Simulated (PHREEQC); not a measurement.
# Metal-bearing waste water: speciation

Make-up at 6.2 °C: 2.4 mmol/kgw FeSO4, 1.4 mmol/kgw NaH2PO4 and 9.1 mmol/kgw NaCl. It is in equilibrium with CO2 at log p = -3.5 (atm). Otherwise closed; pH follows from the charge balance.

Computed with PHREEQC (ion-association model, wateq4f.dat).

Task: Give the saturation index SI = log(IAP/K) of Siderite (FeCO3), Halite (NaCl), before anything precipitates. Which could form?

Result: Siderite -4.27; Halite -5.67. All of them are undersaturated. (pH 4.84.)

H3PO4, which wateq4f.dat lacks, is added to it with the constant of phreeqc.dat. Away from 25 °C the constants follow the database's enthalpies or fits; those with neither stay at their 25 °C values.
